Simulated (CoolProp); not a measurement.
The fluid at 253.56 K and 0.0167 MPa is compressed adiabatically to 0.0998 MPa with isentropic efficiency 0.6. The same conditions are run with several fluids, on thermodynamics alone (safety and materials aside).

Values from CoolProp's reference Helmholtz-energy equation of state of each fluid (R142b: Lemmon 2006; CHF3 (R23): Penoncello 2003; vinyl chloride: Thol 2022; R507A: Lemmon 2003; carbonyl sulfide: Lemmon 2006). Blends and air are pseudo-pure fits.

```csv
fluid,work (kJ/kg),final temperature (K),final density (kg/m³)
R142b,68.0,[?],3.64
CHF3 (R23),104,390.7,2.16
vinyl chloride,[?],[?],[?]
R507A,69.3,[?],3.57
carbonyl sulfide,[?],[?],[?]
```

Q: What belongs in the gaps?

A: 
- R142b, final temperature (K): 337.3
- vinyl chloride, work (kJ/kg): 116
- vinyl chloride, final temperature (K): 383.6
- vinyl chloride, final density (kg/m³): 1.97
- R507A, final temperature (K): 335.8
- carbonyl sulfide, work (kJ/kg): 126
- carbonyl sulfide, final temperature (K): 428.2
- carbonyl sulfide, final density (kg/m³): 1.69
